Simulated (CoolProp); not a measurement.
A single-stage vapour-compression cycle with the fluid: evaporating at 260.15 K (dew point), condensing at 280.15 K (bubble point), superheat 2 K, subcooling 0 K, compressor efficiency 0.75, no pressure losses. The same conditions are run with several fluids, on thermodynamics alone (safety and materials aside).

Model: reference Helmholtz-energy equation of state of each fluid (R227EA: Lemmon 2016; R13: Platzer 1990; R125: Lemmon 2005; carbonyl sulfide: Lemmon 2006; R236EA: Rui 2013; R1123: Akasaka 2020), in CoolProp. The equations of Platzer and Polt are older, rougher fits.

Problem. Rank R227EA, R13, R125, carbonyl sulfide, R236EA, R1123 by cooling COP, highest first.

Solution. R236EA (8.98), carbonyl sulfide (8.92), R227EA (8.75), R125 (8.54), R1123 (8.48), R13 (7.41)

```csv
fluid,pressure ratio,discharge temperature (K),refrigerating effect (kJ/kg),volumetric capacity (kJ/m³)
R227EA,2.16,281.5,110,1050
R13,1.68,291.0,81.2,7170
R125,1.91,286.7,119,3230
carbonyl sulfide,1.84,308.3,257,3320
R236EA,2.42,284.6,152,469
R1123,1.82,292.4,158,5020
```
